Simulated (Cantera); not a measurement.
Premixed flame

A freely propagating, adiabatic, planar premixed flame of C2H4 : O2 : N2 = 1 : 2.14 : 8.06 (molar parts), unburnt at 375 K and 7.00 bar; mixture-averaged transport, grid criteria slope 0.08 and curve 0.16, no radiation.

Model: GRI-Mech 3.0 (53 species, 325 reactions), integrated in Cantera. GRI-Mech 3.0 was tuned for natural gas; its chemistry of ethylene as a main component is partial and can be far from experiment. Burning velocities carry a grid error of a few per cent, more on coarse grids.

| z (mm) | T (K) | u (m/s) | x C2H4 | x O2 | x NO2 | x C2H6 | x C2H2 | x NO |
|---|---|---|---|---|---|---|---|---|
| -0.136 | 375 | 0.740 | 0.0892 | 0.191 | <1e-8 | <1e-8 | 1.09e-8 | <1e-8 |
| -0.0907 | 376 | 0.743 | 0.0891 | 0.191 | <1e-8 | 2.38e-8 | 2.27e-7 | <1e-8 |
| -0.0680 | 379 | 0.751 | 0.0888 | 0.190 | <1e-8 | 2.39e-7 | 1.95e-6 | <1e-8 |
| -0.0454 | 413 | 0.824 | 0.0876 | 0.186 | 1.05e-7 | 4.71e-6 | 3.07e-5 | 2.07e-8 |
| -0.0227 | 753 | 1.54 | 0.0741 | 0.157 | 1.09e-6 | 0.000130 | 0.000615 | 8.97e-7 |
| -0.0113 | 1191 | 2.48 | 0.0499 | 0.115 | 7.03e-7 | 0.000350 | 0.00191 | 4.45e-6 |
| 0 | 1629 | 3.46 | 0.0209 | 0.0690 | 1.33e-7 | 0.000209 | 0.00437 | 1.09e-5 |
| 0.0113 | 1918 | 4.12 | 0.00487 | 0.0364 | 2.57e-8 | 3.89e-5 | 0.00542 | 2.19e-5 |
| 0.0227 | 2078 | 4.48 | 0.000650 | 0.0180 | 1.10e-8 | 4.37e-6 | 0.00326 | 3.83e-5 |
| 0.0454 | 2194 | 4.72 | 6.11e-6 | 0.00433 | <1e-8 | 6.10e-8 | 0.000495 | 7.26e-5 |
| 0.0907 | 2240 | 4.80 | 1.06e-8 | 0.000617 | <1e-8 | <1e-8 | 1.57e-5 | 0.000106 |
| 0.181 | 2269 | 4.85 | <1e-8 | 0.000193 | <1e-8 | <1e-8 | 2.31e-7 | 0.000122 |
| 0.363 | 2289 | 4.88 | <1e-8 | 7.06e-5 | <1e-8 | <1e-8 | <1e-8 | 0.000129 |
x: mole fraction of selected species; z is measured from the peak of heat release.

| Item | Result |
|---|---|
| laminar burning velocity | 74.0 cm/s |
| thermal thickness | 0.0454 mm |
| peak x(C2H6) | 0.000359 |
| peak x(C2H2) | 0.00554 |
| grid points | 152 |
